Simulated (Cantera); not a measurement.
# Roasting and sulfation: FeS2 + H2S + N2 + O2

A closed system holds: 1 mol FeS2, 5 mol H2S, 16 mol N2, a varied amount of O2, equilibrated at 315 Torr.

Method: chemical equilibrium by Gibbs-energy minimisation in Cantera with the NASA 1993 tables (ideal gas, pure condensed phases). Candidate condensed phases: Fe, FeO, Fe(OH)2, Fe(OH)3, FeS, FeSO4, FeS2, Fe2O3, Fe2(SO4)3, Fe3O4, H2O, H2SO4, S; 38 gas species. Metal and sulfide melt together well below either melting point, which pure phases cannot show. Mutual solubility and eutectic melting of coexisting phases are not modelled. The tables' stoichiometric FeO is somewhat more stable than real wüstite, so its field is too wide. FeO, FeS: taken at fixed stoichiometry. The numbers say what is thermodynamically allowed, not how fast it happens.

Stable condensed phases:

```
T in °C \ n(O2) in mol
         0.15 0.27 0.51 0.96  1.8  3.4  6.3
   1175     A    A    A    A    A    A    B
   1125     A    A    A    A    A    A    A
   1075     A    A    A    A    A    A    A
   1025     A    A    A    A    A    A    A
    975     A    A    A    A    A    A    A
    925     A    A    A    A    A    A    A
    875     A    A    A    A    A    A    A
    825     A    A    A    A    A    A    A
    775     A    A    A    A    A    A    A
    725     A    A    A    A    A    A    A
    675     A    A    A    A    A    A    A
    625     C    C    D    D    D    D    C
    575     D    D    D    D    D    D    D
    525     D    D    D    D    D    D    D
```

A: FeS; B: FeO + FeS; C: FeS + FeS2; D: FeS2.
